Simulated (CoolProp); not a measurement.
The fluid at 513.33 K and 0.111 MPa is throttled through a valve to 0.0442 MPa with no heat exchange. The same conditions are run with several fluids, on thermodynamics alone (safety and materials aside).

Computed with CoolProp (reference Helmholtz-energy equation of state of each fluid (n-dodecane: Lemmon 2004; propylene glycol: Eisenbach 2021; ethanol: Schroeder 2014; water: Wagner 2002; ethylbenzene: Zhou 2012)).

```json
[
 {"fluid": "n-dodecane", "temperature change (K)": "-1.5", "final density (kg/m³)": "1.82"},
 {"fluid": "propylene glycol", "temperature change (K)": "-0.7", "final density (kg/m³)": "0.794"},
 {"fluid": "ethanol", "temperature change (K)": "-0.7", "final density (kg/m³)": "0.479"},
 {"fluid": "water", "temperature change (K)": "-1.2", "final density (kg/m³)": "0.187"},
 {"fluid": "ethylbenzene", "temperature change (K)": "-0.9", "final density (kg/m³)": "1.11"}
]
```
